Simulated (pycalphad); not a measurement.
All values are pycalphad results on the COST 507 light-alloy database (1999) (1 atm), not direct measurements. The database dates from 1999; later assessments differ in places, in temperatures and in the compounds included. Amounts are mole fractions of atoms. Kinetics are ignored, which matters at the lower temperatures.

Give the equilibrium state of Al-43.4N (at.%) at 2140 K.


```
T = 2140.00 K, P = 101325 Pa, N = 1 mol of atoms
G = -219363 J/mol, H = -91281 J/mol, S = 59.85 J/(mol K)  (SER reference)
chemical potentials (J/mol): Al -142128, N -320089
phase             fraction      x(Al)       x(N)
ALN                 0.8677     0.5000     0.5000
LIQUID              0.1323     0.9988     0.0012
```

Give the equilibrium state of Al-43.4N (at.%) at 500 K.


```
T = 500.00 K, P = 101325 Pa, N = 1 mol of atoms
G = -145272 J/mol, H = -134112 J/mol, S = 22.32 J/(mol K)  (SER reference)
chemical potentials (J/mol): Al -15579, N -314412
phase             fraction      x(Al)       x(N)
ALN                 0.8680     0.5000     0.5000
FCC_A1              0.1320     1.0000      1e-14
```

Database names, with the compositions (at.%) that they take in these runs: ALN: Al 50 N 50. FCC_A1 is fcc.
